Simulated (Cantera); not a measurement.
A closed system holds: 1 mol SiC, 0.11 mol CO2, 34 mol N2, held at 652 °C and 0.00113 Torr.

These are equilibrium values from Cantera (NASA tables, ideal gas, pure condensed phases), not measurements of a reactor. Candidate condensed phases: C, Si, SiC, SiO2, Si2N2O, Si3N4; 34 gas species. N2 is the only nitrogen source here; it is nearly inert below about 1500 K, so the nitride shown seldom forms there in practice. Equilibrium is a limit: real reactors are often held back by kinetics, nucleation or transport.

What is the equilibrium state?


- x(N2): 1.00
- n(C(graphite)): 1.11 mol
- n(Si2N2O(s)): 0.220 mol
- n(Si3N4(s)): 0.187 mol
- gas amount: 33.41 mol
- log10 activity of Si(s) (absent): -4.36
